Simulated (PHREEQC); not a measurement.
Solution (15 °C): 0.021 mol/kgw Na2S, 0.00027 mol/kgw NaCl and 0.029 mol/kgw NaAsO2. Closed to the air; pH follows from the charge balance.

Equilibrium calculation in PHREEQC: ion-association model, wateq4f.dat.

```json
[
 {"quantity": "pH", "before": "12.49", "after": "12.89"},
 {"quantity": "ionic strength (mol/kgw)", "before": "0.0764", "after": "0.296"},
 {"quantity": "H2AsO3- (mol/kgw)", "before": "0.0279", "after": "0.0272"},
 {"quantity": "HS- (mol/kgw)", "before": "0.0143", "after": "0.0472"},
 {"quantity": "AsS(OH)(HS)- (mol/kgw)", "before": "0.000855", "after": "0.00111"},
 {"quantity": "HAsO3-2 (mol/kgw)", "before": "0.000214", "after": "0.000669"},
 {"quantity": "SI of Orpiment (As2S3)", "before": "-5.04", "after": "-5.76"},
 {"quantity": "SI of Arsenolite (As2O3)", "before": "-8.07", "after": "-8.96"}
]
```

Problem. Which change was made?
A) NaCl from 0.00027 to 0.0027 mol/kgw
B) Na2S from 0.021 to 0.105 mol/kgw
C) NaCl replaced by NaHF2 at the same molality
D) Na2S replaced by NH4HS at the same molality

Solution. B, Na2S from 0.021 to 0.105 mol/kgw

No solid was allowed to form. With this much S-2 the pH rests on the database's HS-/S-2 constant; if that pK is higher, the solution is more alkaline. The database's pK near 12.9 for HS-/S-2 is now thought far too low, so its S-2 is overstated.
